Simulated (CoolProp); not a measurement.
The fluid at 293.15 K and 0.0539 MPa (gas) is heated at constant pressure to 422.9 K. The same conditions are run with several fluids, on thermodynamics alone (safety and materials aside).

Values from CoolProp's reference Helmholtz-energy equation of state of each fluid (trans-2-butene: Lemmon 2005; CHF3 (R23): Penoncello 2003; C3F8 (R218): Lemmon 2006; propane: Lemmon 2009; sulfur hexafluoride: Guder 2009).

### Question
Rank trans-2-butene, CHF3 (R23), C3F8 (R218), propane, sulfur hexafluoride by heat (kJ/kg), highest first.

### Answer
propane (252), trans-2-butene (233), C3F8 (R218) (113), CHF3 (R23) (106), sulfur hexafluoride (97.0)

```json
[
 {"fluid": "trans-2-butene", "final density (kg/m³)": "0.864"},
 {"fluid": "CHF3 (R23)", "final density (kg/m³)": "1.07"},
 {"fluid": "C3F8 (R218)", "final density (kg/m³)": "2.89"},
 {"fluid": "propane", "final density (kg/m³)": "0.678"},
 {"fluid": "sulfur hexafluoride", "final density (kg/m³)": "2.24"}
]
```
